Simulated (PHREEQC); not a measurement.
PHREEQC input (ion-association model, phreeqc.dat):

```
SOLUTION 1
  temp 25
  units mol/kgw
  pH 7 charge
  F 0.1311
  Na 0.0033
  Si 0.0013
  S(6) 0.00029
END
```

Output (species under 1e-10 mol/kgw left out):

```
Initial solution 1.

-----------------------------Solution composition------------------------------

	Elements           Molality       Moles

	F                 1.311e-01   1.311e-01
	Na                3.300e-03   3.300e-03
	S(6)              2.900e-04   2.900e-04
	Si                1.300e-03   1.300e-03

----------------------------Description of solution----------------------------

                                       pH  =   1.994      Charge balance
                                       pe  =   4.000
    Specific Conductance (µS/cm,  25°C)  = 4211
                        Density (g/cm³)  =   0.99832
                               Volume (L)  =   1.00444
                        Activity of water  =   0.998
                 Ionic strength (mol/kgw)  =   1.606e-02
                       Mass of water (kg)  =   1.000e+00
                 Total alkalinity (eq/kg)  =  -1.284e-01
                       Temperature (°C)  =  25.00
                  Electrical balance (eq)  =  -5.534e-16
 Percent error, 100*(Cat-|An|)/(Cat+|An|)  =  -0.00
                               Iterations  =  11
                                  Total H  = 1.111356e+02
                                  Total O  = 5.550738e+01

----------------------------Distribution of species----------------------------

                                               Log       Log       Log    mole V
   Species          Molality    Activity  Molality  Activity     Gamma  cm³/mol

   H+              1.130e-02   1.014e-02    -1.947    -1.994    -0.047      0.00
   H2O             5.551e+01   9.977e-01     1.744    -0.001     0.000     18.07
F             1.311e-01
   HF              1.084e-01   1.088e-01    -0.965    -0.963     0.002     12.50
   F-              8.142e-03   7.150e-03    -2.089    -2.146    -0.056     -1.23
   HF2-            3.386e-03   2.984e-03    -2.470    -2.525    -0.055     22.15
   SiF6-2          1.300e-03   7.942e-04    -2.886    -3.100    -0.214     42.93
   NaF             1.190e-05   1.194e-05    -4.925    -4.923     0.002      7.26
Na            3.300e-03
   Na+             3.286e-03   2.903e-03    -2.483    -2.537    -0.054     -1.34
   NaF             1.190e-05   1.194e-05    -4.925    -4.923     0.002      7.26
   NaSO4-          1.717e-06   1.520e-06    -5.765    -5.818    -0.053     14.56
S(6)          2.900e-04
   SO4-2           1.713e-04   1.045e-04    -3.766    -3.981    -0.215     14.87
   HSO4-           1.170e-04   1.031e-04    -3.932    -3.987    -0.055     40.37
   NaSO4-          1.717e-06   1.520e-06    -5.765    -5.818    -0.053     14.56
Si            1.300e-03
   SiF6-2          1.300e-03   7.942e-04    -2.886    -3.100    -0.214     42.93

------------------------------Saturation indices-------------------------------

  Phase               SI** log IAP   log K(298 K,   1 atm)

  Chalcedony       -8.88    -12.43   -3.55  SiO2
  H2(g)           -12.04    -15.14   -3.10  H2
  H2O(g)           -1.50     -0.00    1.50  H2O
  O2(g)           -59.21    -62.11   -2.89  O2
  Quartz           -8.45    -12.43   -3.98  SiO2
  SiO2(a)          -9.72    -12.43   -2.71  SiO2

**For a gas, SI = log10(fugacity). Fugacity = pressure * phi / 1 atm.
  For ideal gases, phi = 1.
```

This is a speciation only: nothing precipitates in the calculation. Species that the database lacks are ignored. SiF6-2 is the database's only silicon fluoride. Rows of some solids may be left out of the saturation table. The pe isn't typed and stays at its default of 4, so the indices of metals, sulfur and redox gases mean little. The printed conductance leaves out ions that have no diffusion coefficient in the database.
